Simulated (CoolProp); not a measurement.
A single-stage vapour-compression cycle with the fluid: evaporating at 265.15 K (dew point), condensing at 320.15 K (bubble point), superheat 8 K, subcooling 2 K, compressor efficiency 0.8, no pressure losses. The same conditions are run with several fluids, on thermodynamics alone (safety and materials aside).

Values from CoolProp's reference Helmholtz-energy equation of state of each fluid (R1123: Akasaka 2020; sulfur dioxide: Gao 2016; R245ca: Zhou 2016; trans-2-butene: Lemmon 2005; propane: Lemmon 2009; R143a: Lemmon and Jacobsen 2000).

```tsv
fluid	cooling COP	pressure ratio	discharge temperature (K)	refrigerating effect (kJ/kg)	volumetric capacity (kJ/m³)
R1123	2.32	4.15	348.6	100	3590
sulfur dioxide	3.11	6.98	434.8	319	1020
R245ca	3.11	9.57	333.1	157	214
trans-2-butene	3.15	6.24	340.4	303	550
propane	2.86	4.35	341.8	258	2010
R143a	2.60	4.50	342.4	118	2370
```
